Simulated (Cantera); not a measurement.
# C₂H₆ + O₂ + N₂ (carbon deposition, reforming and gasification)

Input: 1 mol C₂H₆, a varied amount of O₂, 8.5 mol N₂, equilibrated at 75.0 Torr.

Method: chemical equilibrium by Gibbs-energy minimisation in Cantera with the NASA 1993 tables (ideal gas, pure condensed phases). Candidate condensed phases: C, C₆H₆, C₇H₈, C₈H₁₈, H₂O; 136 gas species. Equilibrium is a limit: real reactors are often held back by kinetics, nucleation or transport.

### Question
Map the stable condensed phases over T = 1298, 1448, 1598, 1748, 1898, 2048, 2198, 2348, 2498, 2648, 2798, 2948 K and n(O₂) in mol = 0.027, 0.039, 0.054, 0.077, 0.11, 0.15, 0.21, 0.3, 0.42, 0.6, 0.84, 1.2.

### Answer
```
T in K \ n(O₂) in mol
         0.027 0.039 0.054 0.077  0.11  0.15  0.21   0.3  0.42   0.6  0.84   1.2
   2948      A     A     A     A     A     A     A     A     A     B     B     B
   2798      A     A     A     A     A     A     A     A     A     B     B     B
   2648      A     A     A     A     A     A     A     A     A     A     B     B
   2498      A     A     A     A     A     A     A     A     A     A     B     B
   2348      A     A     A     A     A     A     A     A     A     A     A     B
   2198      A     A     A     A     A     A     A     A     A     A     A     B
   2048      A     A     A     A     A     A     A     A     A     A     A     B
   1898      A     A     A     A     A     A     A     A     A     A     A     B
   1748      A     A     A     A     A     A     A     A     A     A     A     B
   1598      A     A     A     A     A     A     A     A     A     A     A     B
   1448      A     A     A     A     A     A     A     A     A     A     A     B
   1298      A     A     A     A     A     A     A     A     A     A     A     B
```
A: C; B: gas only.
